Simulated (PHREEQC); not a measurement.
Part of a PHREEQC output (ion-association model, phreeqc.dat) (species under 1e-09 mol/kgw left out):

```
Initial solution 1.

-----------------------------Solution composition------------------------------

	Elements           Molality       Moles

	Mn(2)             6.000e-05   6.000e-05
	N(5)              1.200e-04   1.200e-04
	Na                7.600e-04   7.600e-04

----------------------------Description of solution----------------------------

                                       pH  =  11.557      Charge balance
                                       pe  =   4.000
    Specific Conductance (µS/cm,   5°C)  = 106
                        Density (g/cm³)  =   1.00001
                               Volume (L)  =   1.00003
                        Activity of water  =   1.000
                 Ionic strength (mol/kgw)  =   8.453e-04
                       Mass of water (kg)  =   1.000e+00
                 Total alkalinity (eq/kg)  =   7.600e-04
                       Temperature (°C)  =   5.00
                  Electrical balance (eq)  =   2.060e-18
 Percent error, 100*(Cat-|An|)/(Cat+|An|)  =   0.00
                               Iterations  =  11
                                  Total H  = 1.110132e+02
                                  Total O  = 5.550734e+01

----------------------------Distribution of species----------------------------

                                               Log       Log       Log    mole V
   Species          Molality    Activity  Molality  Activity     Gamma  cm³/mol

   OH-             6.933e-04   6.715e-04    -3.159    -3.173    -0.014     -5.52
   H2O             5.551e+01   1.000e+00     1.744    -0.000     0.000     18.02
Mn(2)         6.000e-05
   MnOH+           2.804e-05   2.716e-05    -4.552    -4.566    -0.014     (0)
   Mn+2            1.909e-05   1.684e-05    -4.719    -4.774    -0.054    -21.87
   Mn(OH)3-        1.288e-05   1.248e-05    -4.890    -4.904    -0.014     (0)
N(5)          1.200e-04
   NO3-            1.200e-04   1.162e-04    -3.921    -3.935    -0.014     26.78
Na            7.600e-04
   Na+             7.600e-04   7.363e-04    -3.119    -3.133    -0.014     -2.97

------------------------------Saturation indices-------------------------------

  Phase               SI** log IAP   log K(278 K,   1 atm)

  H2(g)           -31.14    -34.17   -3.03  H2
  H2O(g)           -2.06     -0.00    2.06  H2O
  Hausmannite      19.80     86.13   66.33  Mn3O4
  Manganite         8.56     33.90   25.34  MnOOH
  O2(g)           -28.24    -30.96   -2.71  O2
  Pyrochroite       3.14     18.34   15.20  Mn(OH)2
  Pyrolusite        4.64     49.45   44.81  MnO2:H2O

**For a gas, SI = log10(fugacity). Fugacity = pressure * phi / 1 atm.
  For ideal gases, phi = 1.
```

Problem. What share of the Mn does its main species hold, and what mean charge does dissolved Mn carry?

Solution. MnOH+ holds 47 % of the Mn; over all its species the charge per Mn is 0.89.

No solid was allowed to form. Away from 25 °C the constants follow the database's enthalpies or fits; those with neither stay at their 25 °C values. Rows of some solids may be left out of the saturation table. The pe isn't typed and stays at its default of 4, so the indices of metals, sulfur and redox gases mean little. The printed conductance leaves out ions that have no diffusion coefficient in the database. Solids whose constants lack an enthalpy keep their 25 °C log K in the table.
